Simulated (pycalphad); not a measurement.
# Effect of Ti content in Si-Ti

Computed with pycalphad from the COST 507 light-alloy database (1999), at 1 atm. The data set is of 1999 and partly superseded. Amounts are mole fractions of atoms.

```json
[
 {"alloy": "Si-25.67Ti (wt.%)", "liquidus (K)": "1626", "first solid": "diamond (Si)", "solidus (K)": "1604", "phases at 1175 K": "SI2TI 0.51, diamond (Si) 0.49"},
 {"alloy": "Si-46.42Ti (wt.%)", "liquidus (K)": "1757", "first solid": "SI2TI", "solidus (K)": "1747", "phases at 1175 K": "SI2TI 0.98, SITI 0.02"},
 {"alloy": "Si-77.89Ti (wt.%)", "liquidus (K)": "[?]", "first solid": "[?]", "solidus (K)": "[?]", "phases at 1175 K": "[?]"}
]
```

Complete the blanks.


- Si-77.89Ti (wt.%), liquidus (K): 2350
- Si-77.89Ti (wt.%), first solid: SI3TI5
- Si-77.89Ti (wt.%), solidus (K): 1613
- Si-77.89Ti (wt.%), phases at 1175 K: SI3TI5 0.64, SITI3 0.36

Database names, with the compositions (at.%) that they take in these runs: SI2TI: Si 67 Ti 33; SITI: Si 50 Ti 50; SI3TI5: Ti 63 Si 36; SITI3: Ti 75 Si 25.
